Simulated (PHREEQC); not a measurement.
Part of a PHREEQC output (ion-association model, phreeqc.dat) (species under 1e-09 mol/kgw left out):

```
Initial solution 1.

-----------------------------Solution composition------------------------------

	Elements           Molality       Moles

	C(4)              3.233e-03   3.233e-03  Equilibrium with CO2(g)
	Cl                7.015e-02   7.015e-02
	Cu(2)             3.500e-02   3.500e-02
	K                 1.500e-04   1.500e-04
	N(5)              1.200e-01   1.200e-01

----------------------------Description of solution----------------------------

                                       pH  =   1.021      Charge balance
                                       pe  =   4.000
    Specific Conductance (µS/cm,  25°C)  = 45745
                        Density (g/cm³)  =   1.00530
                               Volume (L)  =   1.00708
                        Activity of water  =   0.994
                 Ionic strength (mol/kgw)  =   2.212e-01
                       Mass of water (kg)  =   1.000e+00
                 Total alkalinity (eq/kg)  =  -1.200e-01
                       Total CO2 (mol/kg)  =   3.233e-03
                       Temperature (°C)  =  25.00
                  Electrical balance (eq)  =   1.308e-14
 Percent error, 100*(Cat-|An|)/(Cat+|An|)  =   0.00
                               Iterations  =  12
                                  Total H  = 1.111324e+02
                                  Total O  = 5.587268e+01

----------------------------Distribution of species----------------------------

                                               Log       Log       Log    mole V
   Species          Molality    Activity  Molality  Activity     Gamma  cm³/mol

   H+              1.200e-01   9.524e-02    -0.921    -1.021    -0.100      0.00
   H2O             5.551e+01   9.941e-01     1.744    -0.003     0.000     18.07
C(4)          3.233e-03
   CO2             3.232e-03   3.401e-03    -2.491    -2.468     0.022     34.43
   (CO2)2          2.018e-07   2.123e-07    -6.695    -6.673     0.022     68.87
   CuHCO3+         1.119e-07   8.309e-08    -6.951    -7.080    -0.129     (0)
   HCO3-           2.134e-08   1.579e-08    -7.671    -7.802    -0.131     25.60
Cl            7.015e-02
   Cl-             6.816e-02   4.826e-02    -1.166    -1.316    -0.150     18.48
   CuCl+           1.919e-03   1.364e-03    -2.717    -2.865    -0.148      1.18
   CuCl2           3.360e-05   3.536e-05    -4.474    -4.452     0.022     31.02
   CuCl3-          8.518e-09   6.055e-09    -8.070    -8.218    -0.148     (0)
Cu(2)         3.500e-02
   Cu+2            3.305e-02   1.050e-02    -1.481    -1.979    -0.498    -25.73
   CuCl+           1.919e-03   1.364e-03    -2.717    -2.865    -0.148      1.18
   CuCl2           3.360e-05   3.536e-05    -4.474    -4.452     0.022     31.02
   CuHCO3+         1.119e-07   8.309e-08    -6.951    -7.080    -0.129     (0)
   CuCl3-          8.518e-09   6.055e-09    -8.070    -8.218    -0.148     (0)
   CuOH+           1.542e-09   1.096e-09    -8.812    -8.960    -0.148     (0)
K             1.500e-04
   K+              1.500e-04   1.056e-04    -3.824    -3.976    -0.152      9.36
N(5)          1.200e-01
   NO3-            1.200e-01   8.228e-02    -0.921    -1.085    -0.164     29.92

------------------------------Saturation indices-------------------------------

  Phase               SI** log IAP   log K(298 K,   1 atm)

  CO2(g)           -1.00     -2.47   -1.47  CO2	 Pressure   0.1 atm, phi 0.999
  H2(g)           -10.09    -13.19   -3.10  H2
  H2O(g)           -1.51     -0.00    1.50  H2O
  O2(g)           -63.11    -66.00   -2.89  O2
  Sylvite          -6.19     -5.29    0.90  KCl

**For a gas, SI = log10(fugacity). Fugacity = pressure * phi / 1 atm.
  For ideal gases, phi = 1.
```

What share of the Cu does its main species hold, and what mean charge does dissolved Cu carry?

Cu+2 holds 94 % of the Cu; over all its species the charge per Cu is 1.94.

Precipitation was switched off in this run. Rows of some solids may be left out of the saturation table. The pe isn't typed and stays at its default of 4, so the indices of metals, sulfur and redox gases mean little.
